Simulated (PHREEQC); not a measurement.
Part of a PHREEQC output (ion-association model, phreeqc.dat) (species under 1e-09 mol/kgw left out):

```
Initial solution 1.

-----------------------------Solution composition------------------------------

	Elements           Molality       Moles

	F                 2.734e-01   2.734e-01
	N(-3)             5.800e-04   5.800e-04
	Na                2.700e-01   2.700e-01
	Si                2.900e-04   2.900e-04

----------------------------Description of solution----------------------------

                                       pH  =   5.404      Charge balance
                                       pe  =   4.000
    Specific Conductance (µS/cm,  20°C)  = 18149
                        Density (g/cm³)  =   1.00996
                               Volume (L)  =   1.00145
                        Activity of water  =   0.991
                 Ionic strength (mol/kgw)  =   2.533e-01
                       Mass of water (kg)  =   1.000e+00
                 Total alkalinity (eq/kg)  =  -2.860e-03
                       Temperature (°C)  =  20.00
                  Electrical balance (eq)  =  -3.835e-10
 Percent error, 100*(Cat-|An|)/(Cat+|An|)  =  -0.00
                               Iterations  =  11
                                  Total H  = 1.110165e+02
                                  Total O  = 5.550622e+01

----------------------------Distribution of species----------------------------

                                               Log       Log       Log    mole V
   Species          Molality    Activity  Molality  Activity     Gamma  cm³/mol

   H+              4.990e-06   3.942e-06    -5.302    -5.404    -0.102      0.00
   OH-             2.496e-09   1.721e-09    -8.603    -8.764    -0.161     -3.63
   H2O             5.551e+01   9.911e-01     1.744    -0.004     0.000     18.05
F             2.734e-01
   F-              2.516e-01   1.735e-01    -0.599    -0.761    -0.161     -0.96
   NaF             1.757e-02   1.863e-02    -1.755    -1.730     0.025      7.06
   HF              8.852e-04   9.384e-04    -3.053    -3.028     0.025     12.26
   HF2-            8.099e-04   5.991e-04    -3.092    -3.222    -0.131     22.23
   SiF6-2          2.900e-04   8.024e-05    -3.538    -4.096    -0.558     43.93
N(-3)         5.800e-04
   NH4+            5.800e-04   3.830e-04    -3.237    -3.417    -0.180     18.11
   NH3             3.646e-08   3.865e-08    -7.438    -7.413     0.025     24.19
Na            2.700e-01
   Na+             2.524e-01   1.865e-01    -0.598    -0.729    -0.131     -1.13
   NaF             1.757e-02   1.863e-02    -1.755    -1.730     0.025      7.06
Si            2.900e-04
   SiF6-2          2.900e-04   8.024e-05    -3.538    -4.096    -0.558     43.93
   H4SiO4          4.585e-09   4.860e-09    -8.339    -8.313     0.025     52.53

------------------------------Saturation indices-------------------------------

  Phase               SI** log IAP   log K(293 K,   1 atm)

  Chalcedony       -4.70     -8.31   -3.61  SiO2
  H2(g)           -18.85    -21.94   -3.09  H2
  H2O(g)           -1.64     -0.00    1.63  H2O
  NH3(g)           -9.32     -7.41    1.90  NH3
  O2(g)           -47.30    -50.16   -2.85  O2
  Quartz           -4.25     -8.31   -4.06  SiO2
  SiO2(a)          -5.55     -8.31   -2.75  SiO2

**For a gas, SI = log10(fugacity). Fugacity = pressure * phi / 1 atm.
  For ideal gases, phi = 1.
```

### Question
What share of the F does its main species hold, and what mean charge does dissolved F carry?

### Answer
F- holds 92 % of the F; over all its species the charge per F is -0.93.

This is a speciation only: nothing precipitates in the calculation. Complexes and solids missing from the database can't appear. SiF6-2 is the database's only silicon fluoride. Rows of some solids may be left out of the saturation table. The pe isn't typed and stays at its default of 4, so the indices of metals, sulfur and redox gases mean little.
